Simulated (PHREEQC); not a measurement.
PHREEQC input (ion-association model, wateq4f.dat):

```
SOLUTION 1
  temp 25
  units mol/kgw
  pH 7 charge
  K 0.53
  N(5) 0.099
  Fe(3) 0.033
END
```

Output (species under 1e-12 mol/kgw left out):

```
Initial solution 1.

-----------------------------Solution composition------------------------------

	Elements           Molality       Moles

	Fe(3)             3.300e-02   3.300e-02
	K                 5.300e-01   5.300e-01
	N(5)              9.900e-02   9.900e-02

----------------------------Description of solution----------------------------

                                       pH  =  13.405      Charge balance
                                       pe  =   4.000
                        Activity of water  =   0.982
                 Ionic strength (mol/kgw)  =   5.300e-01
                       Mass of water (kg)  =   1.000e+00
                 Total alkalinity (eq/kg)  =   4.640e-01
                       Temperature (°C)  =  25.00
                  Electrical balance (eq)  =   4.996e-16
 Percent error, 100*(Cat-|An|)/(Cat+|An|)  =   0.00
                               Iterations  =  14
                                  Total H  = 1.115424e+02
                                  Total O  = 5.633322e+01

----------------------------Distribution of species----------------------------

                                               Log       Log       Log    mole V
   Species          Molality    Activity  Molality  Activity     Gamma  cm³/mol

   OH-             3.980e-01   2.499e-01    -0.400    -0.602    -0.202     (0)
   H2O             5.551e+01   9.820e-01     1.744    -0.008     0.000     18.07
Fe(3)         3.300e-02
   Fe(OH)4-        3.300e-02   2.272e-02    -1.481    -1.644    -0.162     (0)
   Fe(OH)3         8.834e-07   9.981e-07    -6.054    -6.001     0.053     (0)
K             5.300e-01
   K+              5.300e-01   3.389e-01    -0.276    -0.470    -0.194     (0)
N(5)          9.900e-02
   NO3-            9.900e-02   6.018e-02    -1.004    -1.221    -0.216     (0)

------------------------------Saturation indices-------------------------------

  Phase               SI** log IAP   log K(298 K,   1 atm)

  Fe(OH)3(a)        1.67      6.56    4.89  Fe(OH)3
  Goethite          7.57      6.57   -1.00  FeOOH
  H2(g)           -34.81    -37.96   -3.15  H2
  H2O(g)           -1.52     -0.01    1.51  H2O
  Hematite         17.15     13.14   -4.01  Fe2O3
  Maghemite         6.76     13.14    6.39  Fe2O3
  O2(g)           -13.58    -16.48   -2.89  O2

**For a gas, SI = log10(fugacity). Fugacity = pressure * phi / 1 atm.
  For ideal gases, phi = 1.
```

Precipitation was switched off in this run. Saturation is exceeded, for instance for Fe(OH)3(a), Hematite (slow to form); the values hold only as long as no solid forms. Rows of some solids may be left out of the saturation table. The pe isn't typed and stays at its default of 4, so the indices of metals, sulfur and redox gases mean little.
